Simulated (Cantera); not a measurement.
A Cantera script and what it prints.

```python
import numpy as np
import cantera as ct

gas_names = """
    Br Br2 Si SiBr SiBr2 SiBr3 SiBr4 Si2 Si3
""".split()
cond_names = """
    Br2(cr) Br2(L) Si(cr) Si(L)
""".split()


# ... load() reads the species with a 1 bar reference pressure and builds the phases ...
atoms = {
    'Si': {'Si': 1},
    'Br2': {'Br': 2},
}
top_T = {}  # K; cautious upper limits of use, not melting points


# ... equilibrate(T, P, feed) seeds the gas with the atoms and calls Mixture.equilibrate('TP', solver="vcs", rtol=1e-11, max_steps=5000) ...
results = []
T = 1700  # K
P = 180  # Pa
for m in [0.84, 1.2, 1.6, 2, 2.4, 2.7, 3.1, 3.5, 3.9, 4.2, 4.6, 5, 5.4]:
    feed = {'Si': 1, 'Br2': m}  # mol
    mix = equilibrate(T, P, feed)
    results.append((T, P, feed, dict(zip(mix.species_names, mix.species_moles))))

top = {s: max(r[3][s] / sum(r[3][g] for g in gas_names) for r in results) for s in gas_names}
cols = sorted((s for s in top if top[s] > 0.001), key=lambda s: -top[s])[:7]
seen = [c for c in cond_names if any(r[3].get(c, 0) > 1e-12 for r in results)]
print("log10 of partial pressures in bar; condensed amounts in mol")
print(f"{'n(Br2)':>10s}" + "".join(f"{s[:9]:>10s}" for s in cols + seen))
for T, P, feed, n in results:
    ng = sum(n[g] for g in gas_names)
    print(f"{feed['Br2']:10.4g}" + "".join(f"{np.log10(max(n[s] / ng * P / 1e5, 1e-99)):10.3f}" for s in cols)
          + "".join(f"{n.get(c, 0):10.4g}" for c in seen))
```

It prints:

```
log10 of partial pressures in bar; condensed amounts in mol
    n(Br2)        Br     SiBr2     SiBr3      SiBr     SiBr4       Br2     Si(L)
      0.84    -3.743    -2.795    -5.111    -5.043    -6.412    -7.256    0.2039
       1.2    -3.301    -2.894    -4.767    -5.584    -5.625    -6.371         0
       1.6    -3.015    -3.094    -4.681    -6.069    -5.254    -5.800         0
         2    -2.926    -3.232    -4.730    -6.298    -5.213    -5.620         0
       2.4    -2.881    -3.338    -4.791    -6.448    -5.229    -5.531         0
       2.7    -2.860    -3.403    -4.835    -6.535    -5.252    -5.489         0
       3.1    -2.840    -3.478    -4.890    -6.629    -5.287    -5.449         0
       3.5    -2.826    -3.541    -4.939    -6.706    -5.323    -5.422         0
       3.9    -2.816    -3.597    -4.984    -6.772    -5.358    -5.401         0
       4.2    -2.810    -3.634    -5.016    -6.815    -5.383    -5.389         0
       4.6    -2.803    -3.679    -5.054    -6.867    -5.415    -5.375         0
         5    -2.798    -3.720    -5.090    -6.914    -5.445    -5.364         0
       5.4    -2.793    -3.758    -5.123    -6.956    -5.474    -5.355         0
```

Cantera equilibrium calculation (NASA polynomials, part measured and part estimated; ideal gas, pure solids and liquids). The tables' values for SiBr3, SiBr are old estimates; treat these amounts as uncertain.
